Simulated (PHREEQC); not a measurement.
Part of a PHREEQC output (ion-association model, phreeqc.dat) (species under 1e-09 mol/kgw left out):

```
Initial solution 1.

-----------------------------Solution composition------------------------------

	Elements           Molality       Moles

	C(4)              6.304e-06   6.304e-06  Equilibrium with CO2(g)
	Cl                3.300e-03   3.300e-03
	Cu(2)             4.650e-02   4.650e-02
	Fe(3)             1.100e-03   1.100e-03
	S(6)              7.850e-02   7.850e-02

----------------------------Description of solution----------------------------

                                       pH  =   1.653      Charge balance
                                       pe  =   4.000
    Specific Conductance (µS/cm,  47°C)  = 21620
                        Density (g/cm³)  =   0.99851
                               Volume (L)  =   1.01225
                        Activity of water  =   0.998
                 Ionic strength (mol/kgw)  =   1.394e-01
                       Mass of water (kg)  =   1.000e+00
                 Total alkalinity (eq/kg)  =  -6.620e-02
                       Total CO2 (mol/kg)  =   6.304e-06
                       Temperature (°C)  =  47.00
                  Electrical balance (eq)  =   2.082e-17
 Percent error, 100*(Cat-|An|)/(Cat+|An|)  =   0.00
                               Iterations  =  14
                                  Total H  = 1.110765e+02
                                  Total O  = 5.582024e+01

----------------------------Distribution of species----------------------------

                                               Log       Log       Log    mole V
   Species          Molality    Activity  Molality  Activity     Gamma  cm³/mol

   H+              2.759e-02   2.224e-02    -1.559    -1.653    -0.094      0.00
   H2O             5.551e+01   9.977e-01     1.744    -0.001     0.000     18.21
C(4)          6.304e-06
   CO2             6.303e-06   6.509e-06    -5.200    -5.187     0.014     35.51
   CuHCO3+         1.013e-09   7.646e-10    -8.994    -9.117    -0.122     (0)
Cl            3.300e-03
   Cl-             3.070e-03   2.253e-03    -2.513    -2.647    -0.134     18.64
   CuCl+           2.273e-04   1.675e-04    -3.643    -3.776    -0.133     -3.19
   FeCl+2          1.850e-06   5.987e-07    -5.733    -6.223    -0.490     (0)
   CuCl2           2.449e-07   2.529e-07    -6.611    -6.597     0.014     50.38
   FeCl2+          4.172e-09   3.147e-09    -8.380    -8.502    -0.122     (0)
Cu(2)         4.650e-02
   Cu+2            2.887e-02   1.013e-02    -1.540    -1.995    -0.455    -26.12
   CuSO4           1.740e-02   1.797e-02    -1.759    -1.746     0.014     15.17
   CuCl+           2.273e-04   1.675e-04    -3.643    -3.776    -0.133     -3.19
   CuCl2           2.449e-07   2.529e-07    -6.611    -6.597     0.014     50.38
   CuOH+           6.166e-09   4.544e-09    -8.210    -8.343    -0.133     (0)
   CuHCO3+         1.013e-09   7.646e-10    -8.994    -9.117    -0.122     (0)
Fe(3)         1.100e-03
   FeSO4+          7.931e-04   5.983e-04    -3.101    -3.223    -0.122     (0)
   Fe(SO4)2-       1.417e-04   1.070e-04    -3.849    -3.971    -0.122     (0)
   FeHSO4+2        1.172e-04   3.803e-05    -3.931    -4.420    -0.489     (0)
   Fe+3            3.208e-05   4.596e-06    -4.494    -5.338    -0.844     (0)
   FeOH+2          1.374e-05   4.448e-06    -4.862    -5.352    -0.490     (0)
   FeCl+2          1.850e-06   5.987e-07    -5.733    -6.223    -0.490     (0)
   Fe(OH)2+        1.890e-07   1.437e-07    -6.724    -6.842    -0.119     (0)
   Fe2(OH)2+4      2.063e-08   2.284e-10    -7.686    -9.641    -1.956     (0)
   FeCl2+          4.172e-09   3.147e-09    -8.380    -8.502    -0.122     (0)
S(6)          7.850e-02
   HSO4-           3.630e-02   2.740e-02    -1.440    -1.562    -0.122     41.58
   SO4-2           2.360e-02   7.543e-03    -1.627    -2.122    -0.495     17.60
   CuSO4           1.740e-02   1.797e-02    -1.759    -1.746     0.014     15.17
   FeSO4+          7.931e-04   5.983e-04    -3.101    -3.223    -0.122     (0)
   Fe(SO4)2-       1.417e-04   1.070e-04    -3.849    -3.971    -0.122     (0)
   FeHSO4+2        1.172e-04   3.803e-05    -3.931    -4.420    -0.489     (0)

------------------------------Saturation indices-------------------------------

  Phase               SI** log IAP   log K(320 K,   1 atm)

  CO2(g)           -3.50     -5.19   -1.69  CO2	 Pressure   0.0 atm, phi 1.000
  Fe(OH)3(a)       -5.27     -0.38    4.89  Fe(OH)3
  Goethite          1.35     -0.38   -1.73  FeOOH
  H2(g)           -11.41    -14.54   -3.13  H2
  H2O(g)           -0.98     -0.00    0.98  H2O
  Hematite          4.80     -0.76   -5.56  Fe2O3
  O2(g)           -53.66    -56.68   -3.02  O2

**For a gas, SI = log10(fugacity). Fugacity = pressure * phi / 1 atm.
  For ideal gases, phi = 1.
```

What share of the Cu does its main species hold, and what mean charge does dissolved Cu carry?

Cu+2 holds 62 % of the Cu; over all its species the charge per Cu is 1.25.

Precipitation was switched off in this run. Saturation is exceeded, for instance for Hematite (slow to form), Goethite (slow to form); the values hold only as long as no solid forms. Complexes and solids missing from the database can't appear. At this temperature some constants are extrapolated from 25 °C, and those without enthalpy data are left unchanged. Rows of some solids may be left out of the saturation table. The pe isn't typed and stays at its default of 4, so the indices of metals, sulfur and redox gases mean little. Solids whose constants lack an enthalpy keep their 25 °C log K in the table.
